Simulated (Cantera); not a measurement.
A perfectly stirred reactor is fed with 4.70 % C2H6, 20.1 % O2, 75.2 % N2, at 1300000 Pa; it is adiabatic with a 650 K inlet, and is followed from long to short residence time, starting on the burning branch (τ in s: 0.083, 0.043, 0.022, 0.012, 0.0059, 0.0031, 0.0016, 0.00082, 0.00042, 0.00022, 0.00011, 5.8e-05).

Cantera simulation using GRI-Mech 3.0 (53 species, 325 reactions); the numbers are that mechanism's predictions, not measurements. The pressure lies above the range GRI-Mech 3.0 was tuned for (to about 10 atm).

### Question
Predict: blow-out, bracketed by the residence times tried; x(C2H6) at τ = 83.0 ms; x(O2) at τ = 83.0 ms; x(H2) at τ = 83.0 ms; x(H) at τ = 83.0 ms; x(HO2) at τ = 83.0 ms; x(C2H6) at τ = 1.60 ms; x(O2) at τ = 1.60 ms; x(H2) at τ = 1.60 ms; x(H) at τ = 1.60 ms; x(HO2) at τ = 1.60 ms.

### Answer
blow-out, bracketed by the residence times tried: burning at 58.0 µs, the shortest tried
x(C2H6) at τ = 83.0 ms: 2.93e-8
x(O2) at τ = 83.0 ms: 0.0332
x(H2) at τ = 83.0 ms: 0.000492
x(H) at τ = 83.0 ms: 6.75e-5
x(HO2) at τ = 83.0 ms: 4.82e-6
x(C2H6) at τ = 1.60 ms: 1.38e-6
x(O2) at τ = 1.60 ms: 0.0358
x(H2) at τ = 1.60 ms: 0.000712
x(H) at τ = 1.60 ms: 0.000116
x(HO2) at τ = 1.60 ms: 6.19e-6
